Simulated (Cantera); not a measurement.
Input (Python, Cantera) and output of one run.

```python
import numpy as np
import cantera as ct

gas_names = """
    C CN CO CO2 C2 CCN CNC C2N2 C2O C3 C3O2 C4 C4N2 C5 N NCO NO NO2 NO3 N2 N2O O O2 O3 Si SiC SiC2 SiN
    SiO SiO2 Si2 Si2C Si2N Si3
""".split()
cond_names = """
    C(gr) Si(cr) Si(L) SiC(b) SiO2(Lqz) SiO2(hqz) SiO2(L) Si2N2O(s) Si3N4(a)
""".split()


# ... load() reads the species with a 1 bar reference pressure and builds the phases ...
atoms = {
    'SiC': {'Si': 1, 'C': 1},
    'O2': {'O': 2},
    'N2': {'N': 2},
}
top_T = {'C(gr)': 4500, 'SiC(b)': 3050, 'Si2N2O(s)': 2100, 'Si3N4(a)': 2400}  # K; cautious upper limits of use, not melting points


# ... equilibrate(T, P, feed) seeds the gas with the atoms and calls Mixture.equilibrate('TP', solver="vcs", rtol=1e-11, max_steps=5000) ...
results = []
P = 1000  # Pa
for T in [1148, 1198, 1248, 1298, 1348, 1398, 1448, 1498, 1548, 1598, 1648]:
    for m in [0.029, 0.052, 0.093, 0.17, 0.3, 0.53, 0.94, 1.7, 3]:
        feed = {'SiC': 1, 'O2': m, 'N2': 15}  # mol
        mix = equilibrate(T, P, feed)
        results.append((T, P, feed, dict(zip(mix.species_names, mix.species_moles))))

for T, P, feed, n in results:
    print(f"{T:7g} {feed['O2']:10.4g}  " + (" + ".join(c for c in cond_names if n.get(c, 0) > 1e-12) or "gas only"))
```

Result:

```
   1148      0.029  C(gr) + Si2N2O(s) + Si3N4(a)
   1148      0.052  C(gr) + Si2N2O(s) + Si3N4(a)
   1148      0.093  C(gr) + Si2N2O(s) + Si3N4(a)
   1148       0.17  C(gr) + Si2N2O(s) + Si3N4(a)
   1148        0.3  C(gr) + Si2N2O(s)
   1148       0.53  C(gr) + Si2N2O(s)
   1148       0.94  SiO2(hqz) + Si2N2O(s)
   1148        1.7  SiO2(hqz)
   1148          3  SiO2(hqz)
   1198      0.029  C(gr) + Si2N2O(s) + Si3N4(a)
   1198      0.052  C(gr) + Si2N2O(s) + Si3N4(a)
   1198      0.093  C(gr) + Si2N2O(s) + Si3N4(a)
   1198       0.17  C(gr) + Si2N2O(s) + Si3N4(a)
   1198        0.3  C(gr) + Si2N2O(s)
   1198       0.53  C(gr) + Si2N2O(s)
   1198       0.94  SiO2(hqz) + Si2N2O(s)
   1198        1.7  SiO2(hqz)
   1198          3  SiO2(hqz)
   1248      0.029  C(gr) + Si2N2O(s) + Si3N4(a)
   1248      0.052  C(gr) + Si2N2O(s) + Si3N4(a)
   1248      0.093  C(gr) + Si2N2O(s) + Si3N4(a)
   1248       0.17  C(gr) + Si2N2O(s) + Si3N4(a)
   1248        0.3  C(gr) + Si2N2O(s)
   1248       0.53  C(gr) + Si2N2O(s)
   1248       0.94  SiO2(hqz) + Si2N2O(s)
   1248        1.7  SiO2(hqz)
   1248          3  SiO2(hqz)
   1298      0.029  C(gr) + Si2N2O(s) + Si3N4(a)
   1298      0.052  C(gr) + Si2N2O(s) + Si3N4(a)
   1298      0.093  C(gr) + Si2N2O(s) + Si3N4(a)
   1298       0.17  C(gr) + Si2N2O(s) + Si3N4(a)
   1298        0.3  C(gr) + Si2N2O(s)
   1298       0.53  C(gr) + Si2N2O(s)
   1298       0.94  SiO2(hqz) + Si2N2O(s)
   1298        1.7  SiO2(hqz)
   1298          3  SiO2(hqz)
   1348      0.029  C(gr) + Si2N2O(s) + Si3N4(a)
   1348      0.052  C(gr) + Si2N2O(s) + Si3N4(a)
   1348      0.093  C(gr) + Si2N2O(s) + Si3N4(a)
   1348       0.17  C(gr) + Si2N2O(s) + Si3N4(a)
   1348        0.3  C(gr) + Si2N2O(s)
   1348       0.53  C(gr) + Si2N2O(s)
   1348       0.94  SiO2(hqz) + Si2N2O(s)
   1348        1.7  SiO2(hqz)
   1348          3  SiO2(hqz)
   1398      0.029  C(gr) + SiC(b) + Si2N2O(s)
   1398      0.052  C(gr) + SiC(b) + Si2N2O(s)
   1398      0.093  C(gr) + SiC(b) + Si2N2O(s)
   1398       0.17  C(gr) + SiC(b) + Si2N2O(s)
   1398        0.3  C(gr) + Si2N2O(s)
   1398       0.53  C(gr) + Si2N2O(s)
   1398       0.94  SiO2(hqz) + Si2N2O(s)
   1398        1.7  SiO2(hqz)
   1398          3  SiO2(hqz)
   1448      0.029  SiC(b) + Si2N2O(s)
   1448      0.052  C(gr) + SiC(b) + Si2N2O(s)
   1448      0.093  C(gr) + SiC(b) + Si2N2O(s)
   1448       0.17  C(gr) + SiC(b) + Si2N2O(s)
   1448        0.3  C(gr) + Si2N2O(s)
   1448       0.53  C(gr) + Si2N2O(s)
   1448       0.94  SiO2(hqz) + Si2N2O(s)
   1448        1.7  SiO2(hqz)
   1448          3  SiO2(hqz)
   1498      0.029  SiC(b) + Si2N2O(s)
   1498      0.052  SiC(b) + Si2N2O(s)
   1498      0.093  SiC(b) + Si2N2O(s)
   1498       0.17  SiC(b) + Si2N2O(s)
   1498        0.3  SiC(b) + Si2N2O(s)
   1498       0.53  C(gr) + Si2N2O(s)
   1498       0.94  SiO2(hqz) + Si2N2O(s)
   1498        1.7  SiO2(hqz)
   1498          3  SiO2(hqz)
   1548      0.029  SiC(b) + Si2N2O(s)
   1548      0.052  SiC(b) + Si2N2O(s)
   1548      0.093  SiC(b) + Si2N2O(s)
   1548       0.17  SiC(b) + Si2N2O(s)
   1548        0.3  SiC(b) + Si2N2O(s)
   1548       0.53  SiC(b) + Si2N2O(s)
   1548       0.94  SiO2(hqz) + Si2N2O(s)
   1548        1.7  SiO2(hqz)
   1548          3  SiO2(hqz)
   1598      0.029  SiC(b) + Si2N2O(s)
   1598      0.052  SiC(b) + Si2N2O(s)
   1598      0.093  SiC(b) + Si2N2O(s)
   1598       0.17  SiC(b) + Si2N2O(s)
   1598        0.3  SiC(b) + Si2N2O(s)
   1598       0.53  SiC(b) + Si2N2O(s)
   1598       0.94  SiO2(hqz) + Si2N2O(s)
   1598        1.7  SiO2(hqz)
   1598          3  SiO2(hqz)
   1648      0.029  SiC(b) + Si2N2O(s)
   1648      0.052  SiC(b) + Si2N2O(s)
   1648      0.093  SiC(b) + Si2N2O(s)
   1648       0.17  SiC(b) + Si2N2O(s)
   1648        0.3  SiC(b) + Si2N2O(s)
   1648       0.53  SiC(b) + Si2N2O(s)
   1648       0.94  SiO2(hqz) + Si2N2O(s)
   1648        1.7  SiO2(hqz)
   1648          3  SiO2(hqz)
```

Equilibrium computed with Cantera from the NASA thermochemical tables; the gas is ideal and each condensed phase is pure. N2 is the only nitrogen source here; it is nearly inert below about 1500 K, so the nitride shown seldom forms there in practice. Mutual solubility and eutectic melting of coexisting phases are not modelled. The tables hold silica as quartz up to 1696 K and as liquid above; real silica turns to tridymite and cristobalite and melts near 1996 K.
